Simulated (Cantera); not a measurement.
An isothermal, constant-pressure homogeneous reactor starts with 0.412 % C₂H₄, 1.37 % O₂, 98.2 % N₂, at 1273 K and 110000 Pa.

Model: GRI-Mech 3.0 (53 species, 325 reactions), integrated in Cantera. GRI-Mech 3.0 was tuned for natural gas; its chemistry of ethylene as a main component is partial and can be far from experiment.

One state of this run: x C₂H₄ = <1e-12; x O₂ = 0.00137; x H = 7.30e-11; x CH₄ = <1e-12; x H₂O₂ = 1.42e-11. x: mole fraction; the columns are a selection and need not sum to one.

Task: Which value of t (s) does it belong to?
A. 0.00356
B. 22.4
C. 0.0948
D. 2.52

Result: B, 22.4
